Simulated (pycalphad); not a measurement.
An equivalent pycalphad script:

```python
from pycalphad import Database, equilibrium, calculate, variables as v
import numpy as np
db = Database('COST507.tdb')
comps = ['SI', 'CU', 'VA']
phases = ['BCC_A2', 'CU19SI6_ETA', 'CU33SI7_DELTA', 'CU4SI_EPSILON', 'CU56SI11_GAMMA', 'DIAMOND_A4', 'FCC_A1', 'HCP_A3', 'LIQUID']
eq = equilibrium(db, comps, phases, {v.X('CU'): 0.399, v.T: np.arange(2350, 499, -100), v.P: 101325, v.N: 1}, output=['HM', 'SM'])
```

All values are pycalphad results on the COST 507 light-alloy database (1999) (1 atm), not direct measurements. The database dates from 1999; later assessments differ in places, in temperatures and in the compounds included. Phase fractions are per mole of atoms. Kinetics are ignored, which matters at the lower temperatures.

Results at three of the temperatures:

```
T = 1550.00 K, P = 101325 Pa, N = 1 mol of atoms
G = -81330 J/mol, H = 61563 J/mol, S = 92.19 J/(mol K)  (SER reference)
chemical potentials (J/mol): Si -64666, Cu -106431
phase             fraction      x(Si)      x(Cu)
LIQUID              1.0000     0.6010     0.3990
```

```
T = 1250.00 K, P = 101325 Pa, N = 1 mol of atoms
G = -55860 J/mol, H = 35910 J/mol, S = 73.42 J/(mol K)  (SER reference)
chemical potentials (J/mol): Si -42985, Cu -75253
phase             fraction      x(Si)      x(Cu)
LIQUID              0.6788     0.4122     0.5878
DIAMOND_A4          0.3212     1.0000       none
```

```
T = 850.00 K, P = 101325 Pa, N = 1 mol of atoms
G = -30922 J/mol, H = 14912 J/mol, S = 53.92 J/(mol K)  (SER reference)
chemical potentials (J/mol): Si -23592, Cu -41963
phase             fraction      x(Si)      x(Cu)
CU19SI6_ETA         0.5250     0.2400     0.7600
DIAMOND_A4          0.4750     1.0000       none
```

Changes of the phase set, refined by bisection:

| T (°C) | phases above | phases below |
|---|---|---|
| 1148.5 | liquid | diamond (Si) + liquid |
| 800.5 | diamond (Si) + liquid | CU19SI6_ETA + diamond (Si) |

Database names, with the compositions (at.%) that they take in these runs: CU19SI6_ETA: Cu 76 Si 24. DIAMOND_A4 is diamond (Si). An entry "none" or "no" means that the model of the phase leaves that element out. The hcp model here describes the intermediate κ phase of Cu-Si.
